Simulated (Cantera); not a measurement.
## Reactions in the system Cr-N-O

Cantera with NASA thermochemical tables; ideal gases at 1 bar, condensed phases pure. Values are per mole of reaction as written; species without (g) are pure solids or liquids, kept so even where they would boil at 1 bar.

2 CrO3(g) + 3 CrN = 5 Cr + 3 NO2(g)

| T (K) | ΔH° (kJ) | ΔS° (J/K) | ΔG° (kJ) | log10 K |
|---|---|---|---|---|
| 448 | 1035.7 | 182.1 | 954.1 | -111.24 |
| 498 | 1034.5 | 179.6 | 945.1 | -99.13 |
| 548 | 1033.5 | 177.6 | 936.1 | -89.23 |
| 598 | 1032.5 | 175.9 | 927.3 | -81.00 |
| 648 | 1031.7 | 174.6 | 918.5 | -74.04 |
| 698 | 1030.9 | 173.4 | 909.8 | -68.09 |
| 748 | 1030.2 | 172.5 | 901.2 | -62.93 |
| 798 | 1029.7 | 171.8 | 892.6 | -58.42 |
| 848 | 1029.2 | 171.2 | 884.0 | -54.45 |
| 898 | 1028.9 | 170.9 | 875.5 | -50.92 |

3 NO2(g) + Cr2N = 2 CrO3(g) + 4 N(g)

```tsv
T (K)	ΔH° (kJ)	ΔS° (J/K)	ΔG° (kJ)	log10 K
448	1330.4	367.0	1166.0	-135.95
498	1331.1	368.5	1147.6	-120.37
548	1331.8	369.7	1129.1	-107.63
598	1332.3	370.7	1110.6	-97.01
648	1332.7	371.3	1092.1	-88.03
698	1333.0	371.8	1073.5	-80.33
748	1333.2	372.1	1054.9	-73.66
798	1333.3	372.2	1036.3	-67.83
848	1333.3	372.1	1017.7	-62.69
898	1333.1	372.0	999.1	-58.11
```

2 CrO3(g) + 6 N(g) = Cr2O3 + 3 N2O(g)

```tsv
T (K)	ΔH° (kJ)	ΔS° (J/K)	ΔG° (kJ)	log10 K
448	-3141.7	-715.1	-2821.3	328.94
498	-3142.1	-716.1	-2785.5	292.16
548	-3142.6	-717.0	-2749.7	262.09
598	-3142.9	-717.5	-2713.8	237.04
648	-3143.1	-717.8	-2677.9	215.86
698	-3143.2	-718.0	-2642.0	197.71
748	-3143.1	-717.9	-2606.1	181.99
798	-3143.0	-717.7	-2570.2	168.24
848	-3142.7	-717.4	-2534.4	156.11
898	-3142.4	-717.1	-2498.5	145.33
```

6 O(g) + 2 Cr2N = 2 Cr2O3 + N2(g)

```json
[
 {"T (K)": "448", "ΔH° (kJ)": "-3515.7", "ΔS° (J/K)": "-748.8", "ΔG° (kJ)": "-3180.2", "log10 K": "370.79"},
 {"T (K)": "498", "ΔH° (kJ)": "-3516.7", "ΔS° (J/K)": "-750.8", "ΔG° (kJ)": "-3142.7", "log10 K": "329.63"},
 {"T (K)": "548", "ΔH° (kJ)": "-3517.6", "ΔS° (J/K)": "-752.7", "ΔG° (kJ)": "-3105.2", "log10 K": "295.97"},
 {"T (K)": "598", "ΔH° (kJ)": "-3518.6", "ΔS° (J/K)": "-754.3", "ΔG° (kJ)": "-3067.5", "log10 K": "267.94"},
 {"T (K)": "648", "ΔH° (kJ)": "-3519.4", "ΔS° (J/K)": "-755.6", "ΔG° (kJ)": "-3029.7", "log10 K": "244.22"},
 {"T (K)": "698", "ΔH° (kJ)": "-3520.1", "ΔS° (J/K)": "-756.8", "ΔG° (kJ)": "-2991.9", "log10 K": "223.90"},
 {"T (K)": "748", "ΔH° (kJ)": "-3520.8", "ΔS° (J/K)": "-757.7", "ΔG° (kJ)": "-2954.1", "log10 K": "206.28"},
 {"T (K)": "798", "ΔH° (kJ)": "-3521.6", "ΔS° (J/K)": "-758.7", "ΔG° (kJ)": "-2916.2", "log10 K": "190.88"},
 {"T (K)": "848", "ΔH° (kJ)": "-3522.3", "ΔS° (J/K)": "-759.6", "ΔG° (kJ)": "-2878.2", "log10 K": "177.29"},
 {"T (K)": "898", "ΔH° (kJ)": "-3523.2", "ΔS° (J/K)": "-760.6", "ΔG° (kJ)": "-2840.2", "log10 K": "165.20"}
]
```
